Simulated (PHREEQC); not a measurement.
Part of a PHREEQC output (ion-association model, phreeqc.dat) (species under 1e-09 mol/kgw left out):

```
Initial solution 1.

-----------------------------Solution composition------------------------------

	Elements           Molality       Moles

	B                 5.700e-03   5.700e-03
	K                 2.100e-04   2.100e-04

----------------------------Description of solution----------------------------

                                       pH  =   7.814      Charge balance
                                       pe  =   4.000
    Specific Conductance (µS/cm,  25°C)  = 15
                        Density (g/cm³)  =   0.99719
                               Volume (L)  =   1.00318
                        Activity of water  =   1.000
                 Ionic strength (mol/kgw)  =   2.100e-04
                       Mass of water (kg)  =   1.000e+00
                 Total alkalinity (eq/kg)  =   2.100e-04
                       Temperature (°C)  =  25.00
                  Electrical balance (eq)  =  -2.713e-19
 Percent error, 100*(Cat-|An|)/(Cat+|An|)  =  -0.00
                               Iterations  =   9
                                  Total H  = 1.110293e+02
                                  Total O  = 5.552332e+01

----------------------------Distribution of species----------------------------

                                               Log       Log       Log    mole V
   Species          Molality    Activity  Molality  Activity     Gamma  cm³/mol

   OH-             6.706e-07   6.594e-07    -6.174    -6.181    -0.007     -4.12
   H+              1.560e-08   1.535e-08    -7.807    -7.814    -0.007      0.00
   H2O             5.551e+01   9.999e-01     1.744    -0.000     0.000     18.07
B             5.700e-03
   H3BO3           5.491e-03   5.491e-03    -2.260    -2.260     0.000     39.23
   H2BO3-          2.093e-04   2.059e-04    -3.679    -3.686    -0.007     (0)
K             2.100e-04
   K+              2.100e-04   2.065e-04    -3.678    -3.685    -0.007      8.99

------------------------------Saturation indices-------------------------------

  Phase               SI** log IAP   log K(298 K,   1 atm)

  H2(g)           -23.68    -26.78   -3.10  H2
  H2O(g)           -1.50     -0.00    1.50  H2O
  O2(g)           -35.93    -38.82   -2.89  O2

**For a gas, SI = log10(fugacity). Fugacity = pressure * phi / 1 atm.
  For ideal gases, phi = 1.
```

Problem. What share of the B does its main species hold, and what mean charge does dissolved B carry?

Solution. H3BO3 holds 96 % of the B; over all its species the charge per B is -0.04.

No solid was allowed to form. Rows of some solids may be left out of the saturation table. The pe isn't typed and stays at its default of 4, so the indices of metals, sulfur and redox gases mean little. The printed conductance leaves out ions that have no diffusion coefficient in the database.
